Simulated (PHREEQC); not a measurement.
## Leach liquor: speciation

Make-up at 20 °C: 0.059 mol HCl, 0.0004 mol CuSO4 and 0.39 mol MgSO4 per kg of water. Closed to the air; pH follows from the charge balance.

Equilibrium calculation in PHREEQC: ion-association model, wateq4f.dat.

**Question.** Give the saturation index SI = log(IAP/K) of Chalcanthite (CuSO4:5H2O), Epsomite (MgSO4:7H2O), before anything precipitates. Which could form?

**Answer.** Chalcanthite -3.31; Epsomite -0.77. All of them are undersaturated. (pH 1.89.)
